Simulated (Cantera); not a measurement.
**Thermodynamics of titanium nitride, carbide and oxide coatings, feed Ti(OiPr)4 + N2 + H2**

A closed system holds: 1 mol Ti(OiPr)4, 0.65 mol N2, 190 mol H2, at 0.160 bar.

Cantera equilibrium calculation (NASA polynomials, part measured and part estimated; ideal gas, pure solids and liquids). Candidate condensed phases: C, C6H6, C7H8, C8H18, H2O, Ti, TiC, TiN, TiO, TiO2, Ti2O3, Ti3O5, Ti4O7; 139 gas species. The feed counts by its element totals alone. Mutual solubility and eutectic melting of coexisting phases are not modelled. TiN, TiC: taken at fixed stoichiometry. Condensed phases not in the tables: Magnéli phases beyond Ti4O7, solid solutions among these carbides, nitrides and lower oxides. The numbers say what is thermodynamically allowed, not how fast it happens.

| T (K) | x H2 | x CO | x CH4 | x N2 | x H2O | x HCN | x H | n C(graphite) | n TiO2(rutile) | n Ti4O7(s) | n Ti3O5(s) | n TiN(s) | n TiC(s) |
|---|---|---|---|---|---|---|---|---|---|---|---|---|---|
| 1000 | 0.973 | 0.00924 | 0.0145 | 0.00319 | 0.000568 | 2.89e-7 | 5.60e-9 | 7.18 | 1.00 | 0 | 0 | 0 | 0 |
| 1050 | 0.978 | 0.00949 | 0.00877 | 0.00317 | 0.000270 | 6.20e-7 | 2.01e-8 | 8.26 | 1.00 | 0 | 0 | 0 | 0 |
| 1100 | 0.980 | 0.0108 | 0.00552 | 0.00316 | 0.000151 | 1.24e-6 | 6.40e-8 | 8.65 | 0 | 0.250 | 0 | 0 | 0 |
| 1150 | 0.982 | 0.0112 | 0.00361 | 0.00315 | 8.27e-5 | 2.32e-6 | 1.85e-7 | 8.94 | 0 | 0 | 0.333 | 0 | 0 |
| 1200 | 0.979 | 0.0175 | 0.00242 | 0.00123 | 7.12e-5 | 2.58e-6 | 4.88e-7 | 7.86 | 0 | 0 | 0.0698 | 0.791 | 0 |
| 1250 | 0.978 | 0.0192 | 0.00168 | 0.000720 | 4.53e-5 | 3.37e-6 | 1.20e-6 | 7.66 | 0 | 0 | 0 | 1.00 | 0 |
| 1300 | 0.978 | 0.0192 | 0.00120 | 0.00128 | 2.74e-5 | 7.33e-6 | 2.74e-6 | 7.52 | 0 | 0 | 0 | 0.765 | 0.235 |
| 1350 | 0.977 | 0.0192 | 0.000880 | 0.00311 | 1.72e-5 | 1.80e-5 | 5.89e-6 | 6.82 | 0 | 0 | 0 | 0 | 1.00 |
| 1400 | 0.977 | 0.0192 | 0.000660 | 0.00310 | 1.12e-5 | 2.73e-5 | 1.20e-5 | 6.86 | 0 | 0 | 0 | 0 | 1.00 |
| 1450 | 0.977 | 0.0192 | 0.000504 | 0.00310 | 7.48e-6 | 4.04e-5 | 2.34e-5 | 6.89 | 0 | 0 | 0 | 0 | 1.00 |
| 1500 | 0.977 | 0.0192 | 0.000393 | 0.00309 | 5.15e-6 | 5.81e-5 | 4.35e-5 | 6.90 | 0 | 0 | 0 | 0 | 1.00 |
| 1550 | 0.977 | 0.0192 | 0.000311 | 0.00307 | 3.63e-6 | 8.15e-5 | 7.78e-5 | 6.91 | 0 | 0 | 0 | 0 | 1.00 |
x: gas mole fraction; n: condensed amount in mol.

From 1000 K to 1050 K the condensed part is C(graphite) + TiO2(rutile). At 1100 K the condensed part is C(graphite) + Ti4O7(s). At 1150 K the condensed part is C(graphite) + Ti3O5(s). At 1200 K the condensed part is C(graphite) + TiN(s) + Ti3O5(s). At 1250 K the condensed part is C(graphite) + TiN(s). At 1300 K the condensed part is C(graphite) + TiC(s) + TiN(s). From 1350 K to 1550 K the condensed part is C(graphite) + TiC(s).
